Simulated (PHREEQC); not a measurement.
Predominance of Mn at 25 °C: total Mn 0.002 mol/kgw, Br 0.00011, in an inert sodium salt; pH is set by adding NaOH or an inert acid, and the ionic strength runs from 0.020 to 0.16 mol/kgw over the map. No CO2 enters from the air. The second axis is pe, inside the stability field of water, with full redox equilibrium. Solids allowed: Pyrochroite, Pyrolusite, Manganite, Hausmannite, Bixbyite. Others were left out.  Each point names the form that holds most of the Mn.

Equilibrium calculation in PHREEQC: ion-association model, wateq4f.dat.

**Question.** Which form predominates at each of these points? (1) pH 12, pe 0.5 (Eh 0.03 V); (2) pH 6, pe 12.5 (Eh 0.74 V); (3) pH 11, pe -8.5 (Eh -0.50 V); (4) pH 1, pe 3.5 (Eh 0.21 V); (5) pH 11, pe -7 (Eh -0.41 V); (6) pH 13, pe 6.5 (Eh 0.38 V); (7) pH 1, pe 0.5 (Eh 0.03 V).

**Answer.** (1) Hausmannite (solid); (2) Pyrolusite (solid); (3) Pyrochroite (solid); (4) Mn+2; (5) Pyrochroite (solid); (6) Pyrolusite (solid); (7) Mn+2.

Phases and species missing from the database can't appear, and slow reactions may keep a real system off this map.  Bromine and chlorine redox is not in the database.
